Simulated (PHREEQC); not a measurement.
Synthetic water in mg/kgw, 25 °C, pH 7.65, pe 11.9:

| constituent | mg/kgw |
|---|---|
| Na | 6870 |
| K | 825 |
| Ca | 880 |
| Mg | 155 |
| Cl | 14100 |
| S(6) as SO4 | 152 |
| Alkalinity as HCO3 | 4.53 |
| Ba | 2.75 |

Valence states are taken as typed.

Equilibrium calculation in PHREEQC: ion-association model, phreeqc.dat.

Question: The ionic strength comes out as 0.417 mol/kgw. What activity coefficients do SO4-2, K+, HCO3-, CaHCO3+, Mg+2 get?

Answer: SO4-2 0.22, K+ 0.66, HCO3- 0.70, CaHCO3+ 0.72, Mg+2 0.30.

This is a speciation only: nothing precipitates in the calculation. Saturation is exceeded, for instance for Barite; the values hold only as long as no solid forms.
